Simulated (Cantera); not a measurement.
Cantera with NASA thermochemical tables; ideal gases at 1 bar, condensed phases pure. Values are per mole of reaction as written; species without (g) are pure solids or liquids, kept so even where they would boil at 1 bar. VN, VO: taken at fixed stoichiometry.

Question: Between 400 and 1400 K, where is each reaction favourable under standard conditions?
- 5 V2O4 + 2 VN = 2 NO(g) + 6 V2O3
- VO2(g) + N(g) = VO + NO(g)

Answer: 
- 5 V2O4 + 2 VN = 2 NO(g) + 6 V2O3: ΔG° is 280 kJ at 400 K and -3 kJ at 1400 K; it changes sign between 1300 and 1400 K. ΔH° is 387 kJ and ΔS° 279 J/K at 1400 K.
- VO2(g) + N(g) = VO + NO(g): ΔG° is -513 kJ at 400 K and -358 kJ at 1400 K; it stays negative (K > 1). ΔH° is -563 kJ and ΔS° -147 J/K at 1400 K.
